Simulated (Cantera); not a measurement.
Cantera with NASA thermochemical tables; ideal gases at 1 bar, condensed phases pure. Values are per mole of reaction as written; species without (g) are pure solids or liquids, kept so even where they would boil at 1 bar.

Q: Between 1948 and 2548 K, where is each reaction favourable under standard conditions?
- 3 S2(g) + 12 K(g) + 8 O3(g) → 6 K2SO4

A: 
- 3 S2(g) + 12 K(g) + 8 O3(g) → 6 K2SO4: ΔG° is -5174 kJ at 1948 K and -3589 kJ at 2548 K; it stays negative (K > 1). ΔH° is -10248 kJ and ΔS° -2613 J/K at 2548 K.
